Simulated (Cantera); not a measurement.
Cantera run, input and output.

```python
import numpy as np
import cantera as ct

gas = ct.Solution("gri30.yaml")
gas.TPX = 675, 101325, {'C2H6': 1, 'O2': 4.43, 'N2': 16.7}
inlet = ct.Reservoir(gas, clone=True)
gas.equilibrate("HP")  # start burning
reactor = ct.IdealGasConstPressureReactor(gas, energy="on", clone=False)
exhaust = ct.Reservoir(gas, clone=True)
tau = [0.02, 0.0095, 0.0044, 0.0021, 0.00097, 0.00045, 0.00021, 9.9e-05, 4.6e-05, 2.2e-05, 1e-05][0]
for a, b in ((inlet, reactor), (reactor, exhaust)):
    ct.MassFlowController(a, b, mdot=lambda t: reactor.mass / tau)
net = ct.ReactorNet([reactor])
show = ['C2H6', 'O2', 'CH2CO', 'NO', 'HCN']

rows = []
print(f"{'tau/s':>10s}{'T/K':>9s}" + "".join(f"{s:>11s}" for s in show))
for tau in [0.02, 0.0095, 0.0044, 0.0021, 0.00097, 0.00045, 0.00021, 9.9e-05, 4.6e-05, 2.2e-05, 1e-05]:
    net.initial_time = 0.0
    net.advance(30 * tau)
    before = gas.X
    net.advance(40 * tau)
    drift = np.max(np.abs(gas.X - before) / (gas.X + 1e-9))
    rows.append([gas.T, *gas[show].X, drift])
    print(f"{tau:10.3e}{gas.T:9.1f}" + "".join(f"{x:11.3e}" for x in gas[show].X))
```

It prints:

```
     tau/s      T/K       C2H6         O2      CH2CO         NO        HCN
 2.000e-02   2235.6  7.276e-07  4.224e-02  6.279e-07  1.008e-03  1.414e-07
 9.500e-03   2212.7  1.436e-06  4.317e-02  1.328e-06  6.131e-04  1.421e-07
 4.400e-03   2177.9  2.839e-06  4.442e-02  2.729e-06  3.534e-04  1.421e-07
 2.100e-03   2135.1  5.401e-06  4.587e-02  5.087e-06  2.026e-04  1.526e-07
 9.700e-04   2082.6  1.059e-05  4.767e-02  9.149e-06  1.146e-04  1.853e-07
 4.500e-04   2024.6  2.114e-05  4.984e-02  1.587e-05  6.793e-05  2.522e-07
 2.100e-04   1962.7  4.422e-05  5.277e-02  2.789e-05  4.160e-05  3.789e-07
 9.900e-05   1895.4  1.026e-04  5.756e-02  5.378e-05  2.476e-05  6.420e-07
 4.600e-05   1784.0  3.972e-04  7.056e-02  1.638e-04  1.024e-05  1.538e-06
 2.200e-05    675.0  4.519e-02  2.002e-01  1.400e-17  9.804e-20  3.594e-20
 1.000e-05    675.0  4.519e-02  2.002e-01  1.126e-20  7.884e-23  2.890e-23
```

Cantera simulation using GRI-Mech 3.0 (53 species, 325 reactions); the numbers are that mechanism's predictions, not measurements.
